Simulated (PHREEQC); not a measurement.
Make-up at 25 °C: 0.053 mol NaBr, 0.0011 mol Na2SO4 and 0.0073 mol MgCl2 per kg of water. Closed to the air; pH follows from the charge balance.

Model: Pitzer model, pitzer.dat, run in PHREEQC.

**Question.** Give the saturation index SI = log(IAP/K) of Epsomite (MgSO4:7H2O), Mirabilite (Na2SO4:10H2O), Hexahydrite (MgSO4:6H2O), Halite (NaCl), Thenardite (Na2SO4), Kieserite (MgSO4:H2O), Brucite (Mg(OH)2), before anything precipitates. Which could form?…

**Answer.** Epsomite -4.13; Mirabilite -4.93; Hexahydrite -4.41; Halite -4.87; Thenardite -5.86; Kieserite -5.71; Brucite -5.81. All of them are undersaturated.
